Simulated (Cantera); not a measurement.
Standard-state values (1 bar) from the NASA 1993 polynomials, evaluated with Cantera. Values are per mole of reaction as written; species without (g) are pure solids or liquids, kept so even where they would boil at 1 bar. FeS: taken at fixed stoichiometry.

Question: Between 300 and 923 K, where is each reaction favourable under standard conditions?
- 2 FeS2 → S2(g) + 2 FeS

Answer: 
- 2 FeS2 → S2(g) + 2 FeS: ΔG° is 195 kJ at 300 K and 27 kJ at 923 K; it stays positive (K < 1). ΔH° is 283 kJ and ΔS° 277 J/K at 923 K.
